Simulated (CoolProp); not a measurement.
The fluid at 298.15 K and 1.93 MPa is throttled through a valve to 0.36 MPa with no heat exchange. The same conditions are run with several fluids, on thermodynamics alone (safety and materials aside).

Computed with CoolProp (reference Helmholtz-energy equation of state of each fluid (R1234yf: Lemmon 2022; n-hexane: Thol 2019; n-undecane: Aleksandrov 2011; n-octane: Beckmüller 2019; toluene: Lemmon 2006)).

```tsv
fluid	temperature change (K)	final phase	final density (kg/m³)
R1234yf	-21.1	two-phase, vapour fraction 0.177	105
n-hexane	+0.6	liquid	655
n-undecane	+0.7	liquid	736
n-octane	+0.7	liquid	698
toluene	+0.7	liquid	862
```
